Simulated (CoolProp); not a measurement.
A single-stage vapour-compression cycle with the fluid: evaporating at 260.15 K (dew point), condensing at 299.15 K (bubble point), superheat 0 K, subcooling 5 K, compressor efficiency 0.8, no pressure losses. The same conditions are run with several fluids, on thermodynamics alone (safety and materials aside).

Computed with CoolProp (reference Helmholtz-energy equation of state of each fluid (R236FA: Pan 2012; CH3F (R41): Lemmon 2006; cis-2-butene: Lemmon 2005; chlorine: Thol 2021; R1234yf: Lemmon 2022; CH2F2 (R32): Tillner-Roth 1997)).

| fluid | cooling COP | pressure ratio | discharge temperature (K) | refrigerating effect (kJ/kg) | volumetric capacity (kJ/m³) |
|---|---|---|---|---|---|
| R236FA | 4.60 | 4.60 | ___ | ___ | 552 |
| CH3F (R41) | ___ | 2.78 | 338.5 | ___ | 7920 |
| cis-2-butene | 4.84 | 4.32 | 316.4 | 356 | 484 |
| chlorine | 4.68 | 3.40 | 372.0 | 241 | 1950 |
| R1234yf | 4.50 | 3.54 | 302.3 | 127 | 1430 |
| CH2F2 (R32) | 4.50 | 3.31 | 342.8 | 274 | 3930 |

### Question
Some entries are withheld; supply them.

### Answer

- R236FA, discharge temperature (K): 299.4
- R236FA, refrigerating effect (kJ/kg): 124
- CH3F (R41), cooling COP: 3.99
- CH3F (R41), refrigerating effect (kJ/kg): 278
